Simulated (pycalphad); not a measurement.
Computed with pycalphad from the COST 507 light-alloy database (1999), at 1 atm. These are 1990s assessments: newer ones move some temperatures and phases.

# Al-16.06Si-0.1107C (wt.%): equilibrium cooling sequence

```tsv
T (°C)	phases above	phases below
1517.5	LIQUID	AL8SIC7 + LIQUID
1284.8	AL8SIC7 + LIQUID	AL4SIC4 + AL8SIC7 + LIQUID
1282.7	AL4SIC4 + AL8SIC7 + LIQUID	AL4SIC4 + LIQUID
667.8	AL4SIC4 + LIQUID	AL4SIC4 + CSI + LIQUID
659.0	AL4SIC4 + CSI + LIQUID	CSI + LIQUID
629.1	CSI + LIQUID	CSI + DIAMOND_A4 + LIQUID
612.2	CSI + DIAMOND_A4 + LIQUID	AL4SIC4 + DIAMOND_A4 + LIQUID
577.0	AL4SIC4 + DIAMOND_A4 + LIQUID	AL4SIC4 + DIAMOND_A4 + FCC_A1
425 ± 1	AL4SIC4 + DIAMOND_A4 + FCC_A1	AL8SIC7 + DIAMOND_A4 + FCC_A1
```

Changes were sought between steps of 25 K, so a narrower field can be missed.

Database names, with the compositions (at.%) that they take in these runs: AL8SIC7: Al 50 C 44 Si 6; AL4SIC4: Al 44 C 44 Si 11; CSI: Si 50 C 50. FCC_A1 is fcc; DIAMOND_A4 is diamond (Si).
